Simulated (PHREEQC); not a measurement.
PHREEQC input (ion-association model, wateq4f.dat):

```
SOLUTION 1
  temp 25
  units mol/kgw
  pH 7 charge
  Cl 0.211
  K 0.16
END
```

Output (species under 1e-10 mol/kgw left out):

```
Initial solution 1.

-----------------------------Solution composition------------------------------

	Elements           Molality       Moles

	Cl                2.110e-01   2.110e-01
	K                 1.600e-01   1.600e-01

----------------------------Description of solution----------------------------

                                       pH  =   1.392      Charge balance
                                       pe  =   4.000
                        Activity of water  =   0.993
                 Ionic strength (mol/kgw)  =   2.110e-01
                       Mass of water (kg)  =   1.000e+00
                 Total alkalinity (eq/kg)  =  -5.100e-02
                       Temperature (°C)  =  25.00
                  Electrical balance (eq)  =   3.668e-15
 Percent error, 100*(Cat-|An|)/(Cat+|An|)  =   0.00
                               Iterations  =   8
                                  Total H  = 1.110634e+02
                                  Total O  = 5.550622e+01

----------------------------Distribution of species----------------------------

                                               Log       Log       Log    mole V
   Species          Molality    Activity  Molality  Activity     Gamma  cm³/mol

   H+              5.100e-02   4.057e-02    -1.292    -1.392    -0.099      0.00
   H2O             5.551e+01   9.928e-01     1.744    -0.003     0.000     18.07
Cl            2.110e-01
   Cl-             2.110e-01   1.493e-01    -0.676    -0.826    -0.150     (0)
K             1.600e-01
   K+              1.600e-01   1.132e-01    -0.796    -0.946    -0.150     (0)

------------------------------Saturation indices-------------------------------

  Phase               SI** log IAP   log K(298 K,   1 atm)

  H2(g)           -10.78    -13.93   -3.15  H2
  H2O(g)           -1.51     -0.00    1.51  H2O
  O2(g)           -61.63    -64.52   -2.89  O2

**For a gas, SI = log10(fugacity). Fugacity = pressure * phi / 1 atm.
  For ideal gases, phi = 1.
```

Precipitation was switched off in this run. Rows of some solids may be left out of the saturation table. The pe isn't typed and stays at its default of 4, so the indices of metals, sulfur and redox gases mean little.
